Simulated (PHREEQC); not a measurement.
PHREEQC input (ion-association model, phreeqc.dat):

```
SOLUTION 1
  temp 31
  units mol/kgw
  pH 7 charge
  P 0.0567
  K 0.0634
  Cl 0.21
  Na 0.21
END
```

Output:

```
Initial solution 1.

-----------------------------Solution composition------------------------------

	Elements           Molality       Moles

	Cl                2.100e-01   2.100e-01
	K                 6.340e-02   6.340e-02
	Na                2.100e-01   2.100e-01
	P                 5.670e-02   5.670e-02

----------------------------Description of solution----------------------------

                                       pH  =   5.823      Charge balance
                                       pe  =   4.000
    Specific Conductance (µS/cm,  31°C)  = 28795
                        Density (g/cm³)  =   1.00926
                               Volume (L)  =   1.01088
                        Activity of water  =   0.991
                 Ionic strength (mol/kgw)  =   2.785e-01
                       Mass of water (kg)  =   1.000e+00
                 Total alkalinity (eq/kg)  =   6.700e-03
                       Temperature (°C)  =  31.00
                  Electrical balance (eq)  =   6.992e-13
 Percent error, 100*(Cat-|An|)/(Cat+|An|)  =   0.00
                               Iterations  =  10
                                  Total H  = 1.111191e+02
                                  Total O  = 5.573302e+01

----------------------------Distribution of species----------------------------

                                               Log       Log       Log    mole V
   Species          Molality    Activity  Molality  Activity     Gamma  cm³/mol

   H+              1.921e-06   1.505e-06    -5.717    -5.823    -0.106      0.00
   OH-             1.534e-08   1.039e-08    -7.814    -7.983    -0.169     -3.13
   H2O             5.551e+01   9.908e-01     1.744    -0.004     0.000     18.10
Cl            2.100e-01
   Cl-             2.100e-01   1.446e-01    -0.678    -0.840    -0.162     18.68
H(0)          2.835e-23
   H2              1.418e-23   1.512e-23   -22.848   -22.821     0.028     28.60
K             6.340e-02
   K+              6.322e-02   4.324e-02    -1.199    -1.364    -0.165      9.59
   KHPO4-          1.797e-04   1.301e-04    -3.745    -3.886    -0.140     38.55
Na            2.100e-01
   Na+             2.094e-01   1.530e-01    -0.679    -0.815    -0.136     -0.57
   NaHPO4-         6.358e-04   4.603e-04    -3.197    -3.337    -0.140     54.96
   NaOH            1.491e-19   1.590e-19   -18.827   -18.799     0.028     (0)
O(0)          0.000e+00
   O2              0.000e+00   0.000e+00   -44.877   -44.849     0.028     30.84
P             5.670e-02
   H2PO4-          4.998e-02   3.618e-02    -1.301    -1.441    -0.140     33.90
   HPO4-2          5.894e-03   1.543e-03    -2.230    -2.812    -0.582      8.47
   NaHPO4-         6.358e-04   4.603e-04    -3.197    -3.337    -0.140     54.96
   KHPO4-          1.797e-04   1.301e-04    -3.745    -3.886    -0.140     38.55
   H3PO4           8.064e-06   8.598e-06    -5.093    -5.066     0.028     47.71
   PO4-3           1.445e-08   5.200e-10    -7.840    -9.284    -1.444    -19.65

------------------------------Saturation indices-------------------------------

  Phase               SI** log IAP   log K(304 K,   1 atm)

  H2(g)           -19.71    -22.82   -3.11  H2
  H2O(g)           -1.36     -0.00    1.35  H2O
  Halite           -3.23     -1.66    1.57  NaCl
  O2(g)           -41.92    -44.85   -2.93  O2
  Sylvite          -3.13     -2.20    0.93  KCl

**For a gas, SI = log10(fugacity). Fugacity = pressure * phi / 1 atm.
  For ideal gases, phi = 1.
```

This is a speciation only: nothing precipitates in the calculation. Rows of some solids may be left out of the saturation table. The pe isn't typed and stays at its default of 4, so the indices of metals, sulfur and redox gases mean little.
